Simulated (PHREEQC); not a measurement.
Consider water at 69 °C with 0.0085 mol NaAsO2 per kg of water. Closed to the air; pH follows from the charge balance.

All values are PHREEQC results (ion-association model, wateq4f.dat), not measurements.

| quantity | before | after |
|---|---|---|
| pH | 9.58 | 10.02 |
| H3AsO3 (mol/kgw) | 0.000626 | 0.00204 |
| SI of Arsenolite (As2O3) | -5.70 | -4.66 |

Task: Which change was made?
A. 0.013 mol/kgw TMAH added
B. NaAsO2 replaced by H3AsO3 at the same molality
C. NaAsO2 from 0.0085 to 0.085 mol/kgw
D. NaAsO2 from 0.0085 to 0.0017 mol/kgw
E. 0.0064 mol/kgw KCl added

Result: C, NaAsO2 from 0.0085 to 0.085 mol/kgw

No solid was allowed to form. Away from 25 °C the constants follow the database's enthalpies or fits; those with neither stay at their 25 °C values.
